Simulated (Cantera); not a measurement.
# Reactions in the system Cl-O-Ti

Source: NASA polynomial tables (part measured, part estimated), evaluated in Cantera. Values are per mole of reaction as written; species without (g) are pure solids or liquids, kept so even where they would boil at 1 bar.

3 TiO2 → 3 Ti + 2 O3(g)

```
T (K)  ΔH° (kJ)  ΔS° (J/K)  ΔG° (kJ)  log10 K
-----  --------  ---------  --------  -------
2648     2954.4      328.2    2085.4   -41.14
2723     2955.0      328.4    2060.8   -39.53
2798     2955.8      328.7    2036.2   -38.01
2873     2956.7      329.0    2011.5   -36.57
2948     2957.9      329.4    1986.8   -35.20
```

2 Ti2O3 + 2 TiCl3(g) + 3 Cl2(g) → 6 TiOCl2(g)

```csv
T (K),ΔH° (kJ),ΔS° (J/K),ΔG° (kJ),log10 K
2648,428.8,198.0,-95.5,1.88
2723,420.7,195.0,-110.2,2.11
2798,412.6,192.0,-124.7,2.33
2873,404.4,189.1,-139.0,2.53
2948,396.1,186.3,-153.1,2.71
```

3 Ti4O7 + 2 TiCl3(g) → 7 Ti2O3 + 6 Cl(g)

| T (K) | ΔH° (kJ) | ΔS° (J/K) | ΔG° (kJ) | log10 K |
|---|---|---|---|---|
| 2648 | 1555.0 | 479.5 | 285.2 | -5.62 |
| 2723 | 1551.2 | 478.1 | 249.2 | -4.78 |
| 2798 | 1547.4 | 476.8 | 213.4 | -3.98 |
| 2873 | 1543.6 | 475.4 | 177.7 | -3.23 |
| 2948 | 1539.8 | 474.1 | 142.1 | -2.52 |
